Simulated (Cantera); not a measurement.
Cantera run:

```python
import numpy as np
import cantera as ct

gas_names = """
    C CF CF2 CF3 CF4 CH CHF3 CH2 CH2F2 CH3 CH3F CH4 C2 C2F2 C2F4 C2H C2HF C2H2,acetylene C2H2,vinylidene
    C2H3,vinyl C2H4 C2H5 C2H6 C3 C3H3,propargyl C3H4,allene C3H4,propyne C3H4,cyclo- C3H5,allyl
    C3H6,propylene C3H6,cyclo- C3H7,n-propyl C3H7,i-propyl C3H8 C4 C4H2 C4H4,1,3-cyclo- C4H6,butadiene
    C4H6,2-butyne C4H6,cyclo- C4H8,1-butene C4H8,cis2-buten C4H8,tr2-butene C4H8,isobutene C4H8,cyclo-
    C4H9,n-butyl C4H9,i-butyl C4H9,s-butyl C4H9,t-butyl C4H10,isobutane C4H10,n-butane C5 C5H6,1,3cyclo-
    C5H8,cyclo- C5H10,1-pentene C5H10,cyclo- C5H11,pentyl C5H11,t-pentyl C5H12,n-pentane C5H12,i-pentane
    CH3C(CH3)2CH3 C6H2 C6H5,phenyl C6H6 C6H10,cyclo- C6H12,1-hexene C6H12,cyclo- C6H13,n-hexyl
    C7H7,benzyl C7H8 C7H14,1-heptene C7H15,n-heptyl C7H16,n-heptane C8H8,styrene C8H10,ethylbenz
    C8H16,1-octene C8H17,n-octyl C8H18,isooctane C8H18,n-octane C9H19,n-nonyl C10H8,naphthale
    C10H21,n-decyl C12H9,o-bipheny C12H10,bipheny F F2 H HF H2 H2F2 H3F3 H4F4 H5F5 H6F6 H7F7
""".split()
cond_names = """
    C(gr) C6H6(L) C7H8(L) C8H18(L),n-octa
""".split()


def load(file, names, dense=False):
    # The tables refer to 1 bar. Condensed volumes are neglected.
    table = {s.name: s for s in ct.Species.list_from_file(file)}
    out = []
    for n in names:
        d = dict(table[n].input_data)
        d["thermo"] = dict(d["thermo"], **{"reference-pressure": 1e5})
        if dense:
            d["equation-of-state"] = {"model": "constant-volume", "density": "1e6 g/cm^3"}
        out.append(ct.Species.from_dict(d))
    return out


gas = ct.Solution(thermo="ideal-gas", species=load("nasa_gas.yaml", gas_names))
cond = {s.name: ct.Solution(thermo="fixed-stoichiometry", species=[s], name=s.name)
        for s in load("nasa_condensed.yaml", cond_names, dense=True)}
atoms = {
    'CHF3': {'C': 1, 'H': 1, 'F': 3},
    'H2': {'H': 2},
}
top_T = {'C(gr)': 4500}  # K; cautious upper limits of use, not melting points


def equilibrate(T, P, feed):
    n = {}
    for name, mol in feed.items():
        for a, k in atoms[name].items():
            n[a] = n.get(a, 0.0) + k * mol
    gas.TPX = T, P, n
    mass = sum(n.values()) * gas.mean_molecular_weight
    gas.equilibrate("TP")
    valid = [c for c in cond.values() if c.min_temp <= T <= top_T.get(c.name, c.max_temp)]
    mix = ct.Mixture([(gas, mass / gas.mean_molecular_weight)] + [(c, 0.0) for c in valid])
    mix.T, mix.P = T, P
    mix.equilibrate("TP", solver="vcs", rtol=1e-11, max_steps=5000)
    return mix


results = []
feed = {'CHF3': 1, 'H2': 0.52}  # mol
T = 2650  # K
P = 10000  # Pa
mix = equilibrate(T, P, feed)
results.append((T, P, feed, dict(zip(mix.species_names, mix.species_moles))))
print(gas.report(threshold=0.0001))
for i in range(1, mix.n_phases):
    print(f"{mix.phase(i).name:16s} {mix.phase_moles(i):12.5e} mol")
```

It prints:

```
       temperature   2650 K
          pressure   10000 Pa
           density   0.010402 kg/m^3
  mean mol. weight   22.918 kg/kmol
   phase of matter   gas

                          1 kg             1 kmol
                     ---------------   ---------------
          enthalpy       -5.7867e+06       -1.3262e+08  J
   internal energy       -6.7481e+06       -1.5465e+08  J
           entropy             11913        2.7303e+05  J/K
    Gibbs function       -3.7357e+07       -8.5614e+08  J
 heat capacity c_p            1559.1             35731  J/K
 heat capacity c_v            1196.3             27416  J/K

                      mass frac. Y      mole frac. X     chem. pot. / RT
                     ---------------   ---------------   ---------------
                CF           0.01008         0.0074498           -26.502
               CF2           0.20119          0.092202           -49.604
               CF3         0.0042404         0.0014083           -72.707
               CF4         0.0083767         0.0021814           -95.809
                 F           0.12259           0.14788           -23.102
                 H        1.4773e-05        0.00033588           -17.448
                HF           0.65337           0.74845            -40.55
     [  +88 minor]        0.00014822        9.1729e-05

C(gr)             7.18184e-01 mol
```

Method: chemical equilibrium by Gibbs-energy minimisation in Cantera with the NASA 1993 tables (ideal gas, pure condensed phases). Gases not in the tables: C2F6 and larger saturated fluorocarbons.
